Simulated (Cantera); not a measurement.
Cantera with NASA thermochemical tables; ideal gases at 1 bar, condensed phases pure. Values are per mole of reaction as written; species without (g) are pure solids or liquids, kept so even where they would boil at 1 bar.

Ni₃S₂ + 4 H(g) = 3 Ni + 2 H₂S(g)

```csv
T (K),ΔH° (kJ),ΔS° (J/K),ΔG° (kJ),log10 K
1950,-824.8,-261.5,-314.9,8.43
2000,…,…,…,…
2050,…,…,…,…
2100,…,…,…,…
2150,-834.5,-266.2,-262.1,6.37
```

Problem. Fill in the missing entries.

Solution. 
- 2000, ΔH° (kJ): -827.3
- 2000, ΔS° (J/K): -262.8
- 2000, ΔG° (kJ): -301.8
- 2000, log10 K: 7.88
- 2050, ΔH° (kJ): -829.7
- 2050, ΔS° (J/K): -264.0
- 2050, ΔG° (kJ): -288.6
- 2050, log10 K: 7.35
- 2100, ΔH° (kJ): -832.1
- 2100, ΔS° (J/K): -265.1
- 2100, ΔG° (kJ): -275.4
- 2100, log10 K: 6.85
